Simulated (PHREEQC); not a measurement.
Part of a PHREEQC output (ion-association model, wateq4f.dat) (species under 1e-09 mol/kgw left out):

```
Initial solution 1.

-----------------------------Solution composition------------------------------

	Elements           Molality       Moles

	Cl                6.900e-04   6.900e-04
	Cu(2)             8.400e-02   8.400e-02
	Na                6.900e-04   6.900e-04
	S(6)              8.400e-02   8.400e-02

----------------------------Description of solution----------------------------

                                       pH  =   4.550      Charge balance
                                       pe  =   4.000
                        Activity of water  =   0.998
                 Ionic strength (mol/kgw)  =   1.777e-01
                       Mass of water (kg)  =   1.000e+00
                 Total alkalinity (eq/kg)  =  -7.228e-14
                       Temperature (°C)  =  25.00
                  Electrical balance (eq)  =  -2.243e-12
 Percent error, 100*(Cat-|An|)/(Cat+|An|)  =  -0.00
                               Iterations  =  11
                                  Total H  = 1.110126e+02
                                  Total O  = 5.584230e+01

----------------------------Distribution of species----------------------------

                                               Log       Log       Log    mole V
   Species          Molality    Activity  Molality  Activity     Gamma  cm³/mol

   H+              3.513e-05   2.818e-05    -4.454    -4.550    -0.096      0.00
   H2O             5.551e+01   9.978e-01     1.744    -0.001     0.000     18.07
Cl            6.900e-04
   Cl-             6.635e-04   4.783e-04    -3.178    -3.320    -0.142     (0)
   CuCl+           2.654e-05   1.930e-05    -4.576    -4.715    -0.138     (0)
   CuCl2           4.758e-09   4.956e-09    -8.323    -8.305     0.018     (0)
Cu(2)         8.400e-02
   Cu+2            4.421e-02   1.499e-02    -1.354    -1.824    -0.470     (0)
   CuSO4           3.967e-02   4.133e-02    -1.401    -1.384     0.018     (0)
   Cu2(OH)2+2      3.864e-05   1.233e-05    -4.413    -4.909    -0.496     (0)
   CuCl+           2.654e-05   1.930e-05    -4.576    -4.715    -0.138     (0)
   CuOH+           7.299e-06   5.307e-06    -5.137    -5.275    -0.138     (0)
   Cu(OH)2         3.768e-07   3.926e-07    -6.424    -6.406     0.018     (0)
   CuCl2           4.758e-09   4.956e-09    -8.323    -8.305     0.018     (0)
Na            6.900e-04
   Na+             6.465e-04   4.847e-04    -3.189    -3.314    -0.125     (0)
   NaSO4-          4.355e-05   3.281e-05    -4.361    -4.484    -0.123     (0)
S(6)          8.400e-02
   SO4-2           4.423e-02   1.350e-02    -1.354    -1.870    -0.515     (0)
   CuSO4           3.967e-02   4.133e-02    -1.401    -1.384     0.018     (0)
   HSO4-           5.020e-05   3.700e-05    -4.299    -4.432    -0.132     (0)
   NaSO4-          4.355e-05   3.281e-05    -4.361    -4.484    -0.123     (0)

------------------------------Saturation indices-------------------------------

  Phase               SI** log IAP   log K(298 K,   1 atm)

  Antlerite         2.56     10.85    8.29  Cu3(OH)4SO4
  Atacamite        -0.66      6.68    7.34  Cu2(OH)3Cl
  Brochantite       2.79     18.13   15.34  Cu4(OH)6SO4
  Chalcanthite     -1.06     -3.70   -2.64  CuSO4:5H2O
  Cu(OH)2          -1.37      7.27    8.64  Cu(OH)2
  CuOCuSO4         -7.95      3.58   11.53  CuO:CuSO4
  CuSO4            -6.70     -3.69    3.01  CuSO4
  H2(g)           -17.10    -20.25   -3.15  H2
  H2O(g)           -1.51     -0.00    1.51  H2O
  Halite           -8.22     -6.63    1.58  NaCl
  Langite           1.34     18.13   16.79  Cu4(OH)6SO4:H2O
  Melanothallite  -12.19     -8.46    3.73  CuCl2
  Mirabilite       -7.39     -8.51   -1.11  Na2SO4:10H2O
  O2(g)           -48.99    -51.88   -2.89  O2
  Tenorite         -0.35      7.27    7.62  CuO
  Thenardite       -8.32     -8.50   -0.18  Na2SO4

**For a gas, SI = log10(fugacity). Fugacity = pressure * phi / 1 atm.
  For ideal gases, phi = 1.
```

**Question.** What share of the Na does its main species hold, and what mean charge does dissolved Na carry?

**Answer.** Na+ holds 94 % of the Na; over all its species the charge per Na is 0.87.

Precipitation was switched off in this run. The solution is supersaturated, for example in Antlerite, Brochantite, so a real one may precipitate; this is no full list. Species that the database lacks are ignored. Rows of some solids may be left out of the saturation table. The pe isn't typed and stays at its default of 4, so the indices of metals, sulfur and redox gases mean little.
